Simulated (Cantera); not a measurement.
# SiF4 + C3H8 + H2 (silicon carbide growth)

A closed system holds: 1 mol SiF4, 0.074 mol C3H8, a varied amount of H2, held at 0.690 bar.

These are equilibrium values from Cantera (NASA tables, ideal gas, pure condensed phases), not measurements of a reactor. Candidate condensed phases: C, C6H6, C7H8, C8H18, Si, SiC; 113 gas species. The tables' values for SiF2, SiF3 are old estimates. Rates play no part.

Stable condensed phases:

```
T in K \ n(H2) in mol
         2.7   4   6   9  14  20  31  46  70 100 160 240 360
   2423    A   A   A   A   A   B   B   B   B   B   B   B   B
   2373    A   A   A   A   A   B   B   B   B   B   B   B   B
   2323    A   A   A   A   A   A   C   C   C   C   C   B   B
   2273    A   A   A   A   A   A   C   C   C   C   C   C   C
   2223    A   A   A   A   A   A   C   C   C   C   C   C   C
   2173    A   A   A   A   A   D   C   C   C   C   C   C   C
   2123    A   A   A   A   A   D   D   C   C   C   C   C   C
   2073    A   A   A   A   A   D   D   C   C   C   C   C   C
   2023    A   A   A   A   A   D   D   C   C   C   C   C   C
   1973    A   A   A   A   A   D   D   C   C   C   C   C   C
   1923    A   A   A   A   A   D   D   D   C   C   C   C   C
   1873    A   A   A   A   A   D   D   D   C   C   C   C   C
   1823    A   A   A   A   A   D   D   D   C   C   C   C   C
```

A: C; B: gas only; C: SiC; D: C + SiC.
